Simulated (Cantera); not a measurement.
An adiabatic, constant-pressure homogeneous reactor starts with C2H4 : O2 : N2 = 1 : 1.76 : 9.88 (molar parts), equivalence ratio 1.7, at 1550 K and 7.90 atm. Integrator tolerance rtol = 1e-08.

Model: GRI-Mech 3.0 (53 species, 325 reactions), integrated in Cantera. GRI-Mech 3.0 was tuned for natural gas; its chemistry of ethylene as a main component is partial and can be far from experiment.

What does this change do: constant volume in place of constant pressure?


| quantity | before | after |
|---|---|---|
| time of steepest temperature rise | 5.65 µs | 5.10 µs |
| temperature at 2.00 s | 2737 K | 3023 K |
| equilibrium temperature | 2737 K | 3023 K |
| x(C2H4) at 2.00 s | <1e-12 (gas-phase equilibrium <1e-12) | <1e-12 (gas-phase equilibrium <1e-12) |
| x(O2) at 2.00 s | 7.20e-5 (gas-phase equilibrium 7.20e-5) | 0.000265 (gas-phase equilibrium 0.000265) |
| x(N2O) at 2.00 s | 8.88e-8 (gas-phase equilibrium 8.88e-8) | 3.69e-7 (gas-phase equilibrium 3.69e-7) |
| x(OH) at 2.00 s | 0.00208 (gas-phase equilibrium 0.00208) | 0.00458 (gas-phase equilibrium 0.00458) |
| x(C2H) at 2.00 s | <1e-12 (gas-phase equilibrium <1e-12) | <1e-12 (gas-phase equilibrium <1e-12) |
| x(NO2) at 2.00 s | 2.20e-8 (gas-phase equilibrium 2.20e-8) | 1.39e-7 (gas-phase equilibrium 1.39e-7) |
| x(HCO) at 2.00 s | 5.48e-7 (gas-phase equilibrium 5.48e-7) | 1.52e-6 (gas-phase equilibrium 1.52e-6) |
Above 3000 K some thermodynamic fits are extrapolated.
